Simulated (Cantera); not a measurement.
Source: NASA polynomial tables (part measured, part estimated), evaluated in Cantera. Values are per mole of reaction as written; species without (g) are pure solids or liquids, kept so even where they would boil at 1 bar. VN, VO: taken at fixed stoichiometry.

**Question.** Between 300 and 798 K, where is each reaction favourable under standard conditions?
- 2 VO + N2O(g) = 3 O(g) + 2 VN

**Answer.** 
- 2 VO + N2O(g) = 3 O(g) + 2 VN: ΔG° is 1017 kJ at 300 K and 886 kJ at 798 K; it stays positive (K < 1). ΔH° is 1098 kJ and ΔS° 266 J/K at 798 K.
